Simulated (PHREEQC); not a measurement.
Polishing slurry liquid

A solution holds 0.0019 mol H2SO4, 0.0013 mol Al(NO3)3 and 0.00017 mol H3BO3 per kg of water, at 25 °C. Closed to the air; pH follows from the charge balance.

Computed with PHREEQC (ion-association model, wateq4f.dat).

Question: Give the saturation index SI = log(IAP/K) of Boehmite (AlOOH), Gibbsite (Al(OH)3), before anything precipitates. Which could form?

Answer: Boehmite -4.67; Gibbsite -4.20. All of them are undersaturated. (pH 2.48.)
